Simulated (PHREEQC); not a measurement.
Part of a PHREEQC output (ion-association model, wateq4f.dat) (species under 1e-09 mol/kgw left out):

```
Initial solution 1.

-----------------------------Solution composition------------------------------

	Elements           Molality       Moles

	C(4)              3.455e-04   3.455e-04  Equilibrium with CO2(g)
	Cl                3.500e-06   3.500e-06
	F                 2.960e-05   2.960e-05
	Na                6.100e-06   6.100e-06

----------------------------Description of solution----------------------------

                                       pH  =   4.516      Charge balance
                                       pe  =   4.000
                        Activity of water  =   1.000
                 Ionic strength (mol/kgw)  =   3.681e-05
                       Mass of water (kg)  =   1.000e+00
                 Total alkalinity (eq/kg)  =  -2.700e-05
                       Total CO2 (mol/kg)  =   3.455e-04
                       Temperature (°C)  =  25.00
                  Electrical balance (eq)  =  -4.373e-17
 Percent error, 100*(Cat-|An|)/(Cat+|An|)  =  -0.00
                               Iterations  =  18
                                  Total H  = 1.110125e+02
                                  Total O  = 5.550691e+01

----------------------------Distribution of species----------------------------

                                               Log       Log       Log    mole V
   Species          Molality    Activity  Molality  Activity     Gamma  cm³/mol

   H+              3.071e-05   3.050e-05    -4.513    -4.516    -0.003      0.00
   H2O             5.551e+01   1.000e+00     1.744    -0.000     0.000     18.07
C(4)          3.455e-04
   CO2             3.405e-04   3.405e-04    -3.468    -3.468     0.000     (0)
   HCO3-           5.000e-06   4.965e-06    -5.301    -5.304    -0.003     (0)
Cl            3.500e-06
   Cl-             3.500e-06   3.475e-06    -5.456    -5.459    -0.003     (0)
F             2.960e-05
   F-              2.831e-05   2.811e-05    -4.548    -4.551    -0.003     (0)
   HF              1.286e-06   1.286e-06    -5.891    -5.891     0.000     (0)
Na            6.100e-06
   Na+             6.100e-06   6.057e-06    -5.215    -5.218    -0.003     (0)

------------------------------Saturation indices-------------------------------

  Phase               SI** log IAP   log K(298 K,   1 atm)

  CO2(g)           -2.00     -3.47   -1.47  CO2
  H2(g)           -17.03    -20.18   -3.15  H2
  H2O(g)           -1.51     -0.00    1.51  H2O
  Halite          -12.26    -10.68    1.58  NaCl
  Nahcolite        -9.97    -10.52   -0.55  NaHCO3
  Natron          -20.24    -21.55   -1.31  Na2CO3:10H2O
  O2(g)           -49.12    -52.02   -2.89  O2
  Thermonatrite   -21.68    -21.55    0.12  Na2CO3:H2O
  Trona           -31.28    -32.07   -0.80  NaHCO3:Na2CO3:2H2O

**For a gas, SI = log10(fugacity). Fugacity = pressure * phi / 1 atm.
  For ideal gases, phi = 1.
```

Q: What share of the C does its main species hold, and what mean charge does dissolved C carry?

A: CO2 holds 99 % of the C; over all its species the charge per C is -0.01.

This is a speciation only: nothing precipitates in the calculation. Rows of some solids may be left out of the saturation table. The pe isn't typed and stays at its default of 4, so the indices of metals, sulfur and redox gases mean little.
